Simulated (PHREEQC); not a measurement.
Part of a PHREEQC output (ion-association model with the Debye-Hückel limiting law, phreeqc.dat) (species under 1e-09 mol/kgw left out):

```
Initial solution 1.

-----------------------------Solution composition------------------------------

	Elements           Molality       Moles

	C(4)              1.400e-02   1.400e-02
	Cl                9.800e-03   9.800e-03
	Mg                1.149e-01   1.149e-01
	S(6)              1.100e-01   1.100e-01

----------------------------Description of solution----------------------------

                                       pH  =   4.290      Charge balance
                                       pe  =   4.000
    Specific Conductance (µS/cm,  84°C)  = 37048
                        Density (g/cm³)  =   0.98287
                               Volume (L)  =   1.03201
                        Activity of water  =   0.996
                 Ionic strength (mol/kgw)  =   4.176e-01
                       Mass of water (kg)  =   1.000e+00
                 Total alkalinity (eq/kg)  =  -4.510e-15
                       Total CO2 (mol/kg)  =   1.400e-02
                       Temperature (°C)  =  84.00
                  Electrical balance (eq)  =   1.038e-12
 Percent error, 100*(Cat-|An|)/(Cat+|An|)  =   0.00
                               Iterations  =  16
                                  Total H  = 1.110130e+02
                                  Total O  = 5.597451e+01

----------------------------Distribution of species----------------------------

                                               Log       Log       Log    mole V
   Species          Molality    Activity  Molality  Activity     Gamma  cm³/mol

   H+              1.210e-04   5.131e-05    -3.917    -4.290    -0.373      0.00
   OH-             1.405e-08   5.957e-09    -7.852    -8.225    -0.373     -3.37
   H2O             5.551e+01   9.959e-01     1.744    -0.002     0.000     18.59
C(4)          1.400e-02
   CO2             1.368e-02   1.368e-02    -1.864    -1.864     0.000     37.67
   HCO3-           2.777e-04   1.177e-04    -3.556    -3.929    -0.373     27.06
   MgHCO3+         1.904e-05   8.074e-06    -4.720    -5.093    -0.373      6.26
   (CO2)2          1.385e-05   1.385e-05    -4.859    -4.859     0.000     75.35
   CO3-2           5.289e-09   1.709e-10    -8.277    -9.767    -1.491     -6.80
   MgCO3           1.378e-09   1.378e-09    -8.861    -8.861     0.000    -17.08
Cl            9.800e-03
   Cl-             9.800e-03   4.155e-03    -2.009    -2.381    -0.373     18.12
Mg            1.149e-01
   Mg+2            1.056e-01   3.413e-03    -0.976    -2.467    -1.491    -22.47
   MgSO4           9.247e-03   9.247e-03    -2.034    -2.034     0.000      7.04
   MgHCO3+         1.904e-05   8.074e-06    -4.720    -5.093    -0.373      6.26
   MgOH+           4.847e-08   2.055e-08    -7.315    -7.687    -0.373     (0)
   MgCO3           1.378e-09   1.378e-09    -8.861    -8.861     0.000    -17.08
S(6)          1.100e-01
   SO4-2           1.006e-01   3.250e-03    -0.998    -2.488    -1.491     18.75
   MgSO4           9.247e-03   9.247e-03    -2.034    -2.034     0.000      7.04
   HSO4-           1.758e-04   7.454e-05    -3.755    -4.128    -0.373     42.15

------------------------------Saturation indices-------------------------------

  Phase               SI** log IAP   log K(357 K,   1 atm)

  CO2(g)            0.05     -1.86   -1.92  CO2
  H2(g)           -16.82    -19.94   -3.12  H2
  H2O(g)           -0.27     -0.00    0.26  H2O
  O2(g)           -33.49    -36.60   -3.11  O2

**For a gas, SI = log10(fugacity). Fugacity = pressure * phi / 1 atm.
  For ideal gases, phi = 1.
```

Problem. What share of the Mg does its main species hold, and what mean charge does dissolved Mg carry?

Solution. Mg+2 holds 92 % of the Mg; over all its species the charge per Mg is 1.84.

This is a speciation only: nothing precipitates in the calculation. At this temperature some constants are extrapolated from 25 °C, and those without enthalpy data are left unchanged. Rows of some solids may be left out of the saturation table. The pe isn't typed and stays at its default of 4, so the indices of metals, sulfur and redox gases mean little. Solids whose constants lack an enthalpy keep their 25 °C log K in the table.
